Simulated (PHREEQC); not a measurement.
Consider water at 20 °C with 0.56 mol MgSO4, 0.047 mol SrCl2 and 0.00014 mol H4SiO4 per kg of water. Closed to the air; pH follows from the charge balance.

Model: Pitzer model, pitzer.dat, run in PHREEQC.

```tsv
quantity	before	after
pH	6.62	6.78
HSO4- (mol/kgw)	7.01e-7	1.56e-7
MgOH+ (mol/kgw)	6.61e-7	1.14e-7
H3SiO4- (mol/kgw)	3.31e-7	1.97e-7
SI of Epsomite (MgSO4:7H2O)	-0.92	-2.12
SI of SiO2(a) (SiO2)	-1.06	-1.14
```

### Question
Name the change that produced these shifts.
(A) SrCl2 from 0.047 to 0.235 mol/kgw
(B) diluted 2-fold with water
(C) diluted 5-fold with water
(D) MgSO4 from 0.56 to 0.056 mol/kgw
(E) 0.088 mol/kgw KCl added

### Answer
D, MgSO4 from 0.56 to 0.056 mol/kgw

Precipitation was switched off in this run. Some of these states are supersaturated (in Celestite, for instance). In brines, pH and single-ion activities rest on the MacInnes convention.
